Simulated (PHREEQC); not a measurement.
PHREEQC input (ion-association model, phreeqc.dat):

```
SOLUTION 1
  temp 20
  units mmol/kgw
  pH 7 charge
  Cl 23
  S(6) 18
  Na 36
  Br 0.38
  K 0.38
END
```

Output (species under 1e-10 mol/kgw left out):

```
Initial solution 1.

-----------------------------Solution composition------------------------------

	Elements           Molality       Moles

	Br                3.800e-04   3.800e-04
	Cl                2.300e-02   2.300e-02
	K                 3.800e-04   3.800e-04
	Na                3.600e-02   3.600e-02
	S(6)              1.800e-02   1.800e-02

----------------------------Description of solution----------------------------

                                       pH  =   1.862      Charge balance
                                       pe  =   4.000
    Specific Conductance (µS/cm,  20°C)  = 8450
                        Density (g/cm³)  =   1.00082
                               Volume (L)  =   1.00261
                        Activity of water  =   0.998
                 Ionic strength (mol/kgw)  =   6.230e-02
                       Mass of water (kg)  =   1.000e+00
                 Total alkalinity (eq/kg)  =  -2.300e-02
                       Temperature (°C)  =  20.00
                  Electrical balance (eq)  =   4.766e-13
 Percent error, 100*(Cat-|An|)/(Cat+|An|)  =   0.00
                               Iterations  =   9
                                  Total H  = 1.110354e+02
                                  Total O  = 5.557822e+01

----------------------------Distribution of species----------------------------

                                               Log       Log       Log    mole V
   Species          Molality    Activity  Molality  Activity     Gamma  cm³/mol

   H+              1.625e-02   1.374e-02    -1.789    -1.862    -0.073      0.00
   H2O             5.551e+01   9.984e-01     1.744    -0.001     0.000     18.05
Br            3.800e-04
   Br-             3.800e-04   3.009e-04    -3.420    -3.522    -0.101     24.50
Cl            2.300e-02
   Cl-             2.300e-02   1.843e-02    -1.638    -1.735    -0.096     18.10
K             3.800e-04
   K+              3.694e-04   2.953e-04    -3.432    -3.530    -0.097      9.01
   KSO4-           1.059e-05   8.653e-06    -4.975    -5.063    -0.088     34.16
Na            3.600e-02
   Na+             3.522e-02   2.866e-02    -1.453    -1.543    -0.090     -1.45
   NaSO4-          7.754e-04   6.338e-04    -3.110    -3.198    -0.088     15.78
S(6)          1.800e-02
   SO4-2           1.046e-02   4.557e-03    -1.980    -2.341    -0.361     14.58
   HSO4-           6.755e-03   5.471e-03    -2.170    -2.262    -0.092     40.10
   NaSO4-          7.754e-04   6.338e-04    -3.110    -3.198    -0.088     15.78
   KSO4-           1.059e-05   8.653e-06    -4.975    -5.063    -0.088     34.16

------------------------------Saturation indices-------------------------------

  Phase               SI** log IAP   log K(293 K,   1 atm)

  H2(g)           -11.76    -14.85   -3.09  H2
  H2O(g)           -1.63     -0.00    1.63  H2O
  Halite           -4.84     -3.28    1.57  NaCl
  O2(g)           -61.46    -64.32   -2.85  O2
  Sylvite          -6.14     -5.26    0.87  KCl

**For a gas, SI = log10(fugacity). Fugacity = pressure * phi / 1 atm.
  For ideal gases, phi = 1.
```

No solid was allowed to form. Rows of some solids may be left out of the saturation table. The pe isn't typed and stays at its default of 4, so the indices of metals, sulfur and redox gases mean little.
